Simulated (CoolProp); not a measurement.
A single-stage vapour-compression cycle with the fluid: evaporating at 229.15 K (dew point), condensing at 295.15 K (bubble point), superheat 2 K, subcooling 2 K, compressor efficiency 0.65, no pressure losses. The same conditions are run with several fluids, on thermodynamics alone (safety and materials aside).

The numbers come from the reference Helmholtz-energy equation of state of each fluid (dimethyl ether: Wu 2011; isobutene: Lemmon 2005; n-butane: Bücker 2006; 1-butene: Lemmon 2005; ammonia: Gao 2020; carbonyl sulfide: Lemmon 2006) in CoolProp.

```csv
fluid,cooling COP,pressure ratio,discharge temperature (K),refrigerating effect (kJ/kg),volumetric capacity (kJ/m³)
dimethyl ether,1.78,13.4,(withheld),343,339
isobutene,1.77,15.4,340.8,286,153
n-butane,1.76,(withheld),(withheld),279,115
1-butene,1.78,15.4,345.7,291,151
ammonia,1.69,15.9,526.7,1110,578
carbonyl sulfide,1.73,8.89,421.6,226,(withheld)
```

Task: Some entries are withheld; supply them.

Result: 
- dimethyl ether, discharge temperature (K): 370.0
- n-butane, pressure ratio: 16.5
- n-butane, discharge temperature (K): 332.7
- carbonyl sulfide, volumetric capacity (kJ/m³): 975
